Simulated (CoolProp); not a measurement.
A single-stage vapour-compression cycle with R1234ze(Z): evaporating at 307.15 K (dew point), condensing at 356.15 K (bubble point), superheat 10 K, subcooling 5 K, compressor efficiency 0.7, no pressure losses. Each further row changes one setting.

Values from CoolProp's reference Helmholtz-energy equation of state, Akasaka 2019.

| case | cooling COP | pressure ratio | discharge temperature (K) | refrigerating effect (kJ/kg) | volumetric capacity (kJ/m³) |
|---|---|---|---|---|---|
| as stated | 3.60 | 3.85 | 374.3 | 149 | 1680 |
| evaporating temperature 312.15 K | 4.17 | 3.28 | 373.1 | 153 | 2000 |
| condensing temperature 351.15 K | 4.14 | 3.41 | 369.0 | 156 | 1760 |
| subcooling 10 K | 3.78 | 3.85 | 374.3 | 156 | 1760 |
| superheat 20 K | 3.66 | 3.85 | 384.3 | 159 | 1710 |
| compressor efficiency 0.6 | 3.09 | 3.85 | 380.4 | 149 | 1680 |
